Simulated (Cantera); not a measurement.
Premixed flame

A freely propagating, adiabatic, planar premixed flame of C₂H₄ : O₂ : N₂ = 1 : 4 : 15 (molar parts), equivalence ratio 0.75, unburnt at 700 K and 0.410 bar; unity-Lewis-number transport, grid criteria slope 0.08 and curve 0.16, no radiation.

Model: GRI-Mech 3.0 (53 species, 325 reactions), integrated in Cantera. GRI-Mech 3.0 was tuned for natural gas; its chemistry of ethylene as a main component is partial and can be far from experiment. Unity Lewis numbers drop preferential diffusion, which matters most where H2 and H carry the flame. Burning velocities carry a grid error of a few per cent, more on coarse grids.

```json
[
 {"z (mm)": "-1.91", "T (K)": "700", "u (m/s)": "2.28", "x C₂H₄": "0.0500", "x O₂": "0.200", "x O": "<1e-8", "x NO₂": "<1e-8", "x CO₂": "8.43e-7", "x CH₄": "3.12e-8"},
 {"z (mm)": "-1.27", "T (K)": "701", "u (m/s)": "2.28", "x C₂H₄": "0.0500", "x O₂": "0.200", "x O": "<1e-8", "x NO₂": "<1e-8", "x CO₂": "1.01e-5", "x CH₄": "3.73e-7"},
 {"z (mm)": "-0.953", "T (K)": "703", "u (m/s)": "2.28", "x C₂H₄": "0.0499", "x O₂": "0.200", "x O": "<1e-8", "x NO₂": "<1e-8", "x CO₂": "4.61e-5", "x CH₄": "1.69e-6"},
 {"z (mm)": "-0.635", "T (K)": "718", "u (m/s)": "2.34", "x C₂H₄": "0.0491", "x O₂": "0.198", "x O": "7.99e-8", "x NO₂": "1.14e-8", "x CO₂": "0.000316", "x CH₄": "1.15e-5"},
 {"z (mm)": "-0.318", "T (K)": "901", "u (m/s)": "2.95", "x C₂H₄": "0.0396", "x O₂": "0.180", "x O": "8.29e-6", "x NO₂": "5.42e-8", "x CO₂": "0.00383", "x CH₄": "0.000134"},
 {"z (mm)": "-0.159", "T (K)": "1232", "u (m/s)": "4.10", "x C₂H₄": "0.0221", "x O₂": "0.145", "x O": "0.000225", "x NO₂": "2.18e-8", "x CO₂": "0.0113", "x CH₄": "0.000313"},
 {"z (mm)": "0", "T (K)": "1594", "u (m/s)": "5.40", "x C₂H₄": "0.00486", "x O₂": "0.104", "x O": "0.00233", "x NO₂": "<1e-8", "x CO₂": "0.0230", "x CH₄": "0.000216"},
 {"z (mm)": "0.159", "T (K)": "1751", "u (m/s)": "5.97", "x C₂H₄": "0.000307", "x O₂": "0.0804", "x O": "0.00780", "x NO₂": "<1e-8", "x CO₂": "0.0345", "x CH₄": "3.72e-5"},
 {"z (mm)": "0.318", "T (K)": "1790", "u (m/s)": "6.10", "x C₂H₄": "8.85e-6", "x O₂": "0.0719", "x O": "0.0118", "x NO₂": "<1e-8", "x CO₂": "0.0436", "x CH₄": "2.96e-6"},
 {"z (mm)": "0.635", "T (K)": "1832", "u (m/s)": "6.23", "x C₂H₄": "<1e-8", "x O₂": "0.0656", "x O": "0.0140", "x NO₂": "<1e-8", "x CO₂": "0.0553", "x CH₄": "1.34e-8"},
 {"z (mm)": "1.27", "T (K)": "1892", "u (m/s)": "6.41", "x C₂H₄": "<1e-8", "x O₂": "0.0614", "x O": "0.0140", "x NO₂": "<1e-8", "x CO₂": "0.0642", "x CH₄": "<1e-8"},
 {"z (mm)": "2.54", "T (K)": "1972", "u (m/s)": "6.63", "x C₂H₄": "<1e-8", "x O₂": "0.0594", "x O": "0.0119", "x NO₂": "<1e-8", "x CO₂": "0.0689", "x CH₄": "<1e-8"},
 {"z (mm)": "5.08", "T (K)": "2065", "u (m/s)": "6.90", "x C₂H₄": "<1e-8", "x O₂": "0.0578", "x O": "0.00891", "x NO₂": "<1e-8", "x CO₂": "0.0734", "x CH₄": "<1e-8"}
]
```
x: mole fraction of selected species; z is measured from the peak of heat release.

| Property | Value |
|---|---|
| laminar burning velocity | 228 cm/s |
| thermal thickness | 0.635 mm |
| peak x(O) | 0.0143 |
| peak x(CH₄) | 0.000327 |
| grid points | 166 |
